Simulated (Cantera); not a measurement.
## Stirred combustor or abatement burner

A perfectly stirred reactor is fed with C2H4 : O2 : N2 = 1 : 2.73 : 10.3 (molar parts), at 101000 Pa; it is adiabatic with a 675 K inlet, and is followed from long to short residence time, starting on the burning branch (τ in s: 0.11, 0.04, 0.014, 0.0051, 0.0018, 0.00066, 0.00024, 8.4e-05, 3e-05, 1.1e-05).

Model: GRI-Mech 3.0 (53 species, 325 reactions), integrated in Cantera. GRI-Mech 3.0 was tuned for natural gas; its chemistry of ethylene as a main component is partial and can be far from experiment.

```json
[
 {"τ (s)": "0.11", "T (K)": "2539", "x C2H4": "3.67e-7", "x O2": "0.00735", "x HCO": "3.72e-8", "x HCN": "2.13e-7", "x CH4": "2.18e-8"},
 {"τ (s)": "0.040", "T (K)": "2532", "x C2H4": "9.76e-7", "x O2": "0.00783", "x HCO": "6.62e-8", "x HCN": "4.91e-7", "x CH4": "5.43e-8"},
 {"τ (s)": "0.014", "T (K)": "2512", "x C2H4": "2.58e-6", "x O2": "0.00895", "x HCO": "1.51e-7", "x HCN": "9.47e-7", "x CH4": "1.24e-7"},
 {"τ (s)": "0.0051", "T (K)": "2470", "x C2H4": "6.16e-6", "x O2": "0.0110", "x HCO": "3.73e-7", "x HCN": "1.35e-6", "x CH4": "2.37e-7"},
 {"τ (s)": "0.0018", "T (K)": "2397", "x C2H4": "1.44e-5", "x O2": "0.0141", "x HCO": "9.84e-7", "x HCN": "1.51e-6", "x CH4": "4.21e-7"},
 {"τ (s)": "0.00066", "T (K)": "2309", "x C2H4": "3.30e-5", "x O2": "0.0174", "x HCO": "2.52e-6", "x HCN": "1.65e-6", "x CH4": "7.97e-7"},
 {"τ (s)": "0.00024", "T (K)": "2220", "x C2H4": "8.14e-5", "x O2": "0.0208", "x HCO": "6.56e-6", "x HCN": "2.18e-6", "x CH4": "1.83e-6"},
 {"τ (s)": "8.4e-5", "T (K)": "2135", "x C2H4": "0.000234", "x O2": "0.0255", "x HCO": "1.84e-5", "x HCN": "3.75e-6", "x CH4": "5.49e-6"},
 {"τ (s)": "3.0e-5", "T (K)": "2029", "x C2H4": "0.000855", "x O2": "0.0361", "x HCO": "5.57e-5", "x HCN": "7.70e-6", "x CH4": "2.42e-5"},
 {"τ (s)": "1.1e-5", "T (K)": "675", "x C2H4": "0.0713", "x O2": "0.195", "x HCO": "<1e-12", "x HCN": "<1e-12", "x CH4": "<1e-12"}
]
```
x: mole fraction; the columns are a selection and need not sum to one.
